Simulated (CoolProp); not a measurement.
A single-stage vapour-compression cycle with the fluid: evaporating at 291.15 K (dew point), condensing at 356.15 K (bubble point), superheat 8 K, subcooling 8 K, compressor efficiency 0.7, no pressure losses. The same conditions are run with several fluids, on thermodynamics alone (safety and materials aside).

Model: reference Helmholtz-energy equation of state of each fluid (cyclopentane: Gedanitz 2015; diethyl ether: Thol 2014; R134a: Tillner-Roth 1994; isohexane: Lemmon 2006; R1336mzz(Z): McLinden 2020; vinyl chloride: Thol 2022), in CoolProp.

Task: Rank cyclopentane, diethyl ether, R134a, isohexane, R1336mzz(Z), vinyl chloride by cooling COP, highest first.

Result: cyclopentane (2.67), vinyl chloride (2.53), diethyl ether (2.47), isohexane (2.45), R1336mzz(Z) (2.35), R134a (2.07)

```json
[
 {"fluid": "cyclopentane", "pressure ratio": "8.56", "discharge temperature (K)": "386.3", "refrigerating effect (kJ/kg)": "311", "volumetric capacity (kJ/m³)": "284"},
 {"fluid": "diethyl ether", "pressure ratio": "8.00", "discharge temperature (K)": "364.5", "refrigerating effect (kJ/kg)": "248", "volumetric capacity (kJ/m³)": "412"},
 {"fluid": "R134a", "pressure ratio": "5.22", "discharge temperature (K)": "380.1", "refrigerating effect (kJ/kg)": "104", "volumetric capacity (kJ/m³)": "2600"},
 {"fluid": "isohexane", "pressure ratio": "9.47", "discharge temperature (K)": "356.2", "refrigerating effect (kJ/kg)": "231", "volumetric capacity (kJ/m³)": "170"},
 {"fluid": "R1336mzz(Z)", "pressure ratio": "8.38", "discharge temperature (K)": "358.4", "refrigerating effect (kJ/kg)": "106", "volumetric capacity (kJ/m³)": "401"},
 {"fluid": "vinyl chloride", "pressure ratio": "5.19", "discharge temperature (K)": "413.0", "refrigerating effect (kJ/kg)": "245", "volumetric capacity (kJ/m³)": "2090"}
]
```

The compression ends wet for: isohexane.
